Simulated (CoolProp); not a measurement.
Vapour-liquid equilibrium of R134a (1) + CF3OCH3 (HFE-143m) (2) at 345.6 K; x and y are mole fractions of (1).

The numbers come from the multi-fluid Helmholtz-energy mixture model, Tillner-Roth 1994 and Akasaka 2012; pair parameters Bell 2016 in CoolProp.

```tsv
x	bubble pressure (MPa)	y at the bubble point	dew pressure at overall composition x (MPa)	liquid density (mol/L)
0.05	1.911	0.056	1.908	8.978
0.15	1.953	0.166	1.947	9.028
0.25	1.994	0.271	1.986	9.082
0.35	2.032	0.374	2.023	9.140
0.45	2.068	0.474	2.059	9.202
0.55	2.102	0.572	2.094	9.268
0.65	2.134	0.669	2.128	9.338
0.75	2.165	0.765	2.160	9.412
0.85	2.194	0.859	2.191	9.490
0.95	2.222	0.953	2.221	9.571
```

No azeotrope shows between x = 0.05 and 0.95.

Pair parameters are fitted to limited data, so mixtures are less certain than the pure fluids.
